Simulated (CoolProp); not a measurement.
The fluid at 333.72 K and 0.443 MPa (stagnation) flows isentropically through a choked orifice. The same conditions are run with several fluids, on thermodynamics alone (safety and materials aside).

Values from CoolProp's reference Helmholtz-energy equation of state of each fluid (C3F8 (R218): Lemmon 2006; CF3OCH3 (HFE-143m): Akasaka 2012; R410A: Lemmon 2003; ethane: Bücker 2006; methane: Setzmann 1991). Blends and air are pseudo-pure fits.

Question: Rank C3F8 (R218), CF3OCH3 (HFE-143m), R410A, ethane, methane by throat to inlet pressure ratio, highest first.

Answer: C3F8 (R218) (0.601), CF3OCH3 (HFE-143m) (0.592), R410A (0.574), ethane (0.569), methane (0.544)

| fluid | mass flux (kg/(m² s)) | throat temperature (K) |
|---|---|---|
| C3F8 (R218) | 2300 | 323.8 |
| CF3OCH3 (HFE-143m) | 1710 | 317.4 |
| R410A | 1470 | 308.5 |
| ethane | 948 | 305.8 |
| methane | 713 | 290.0 |
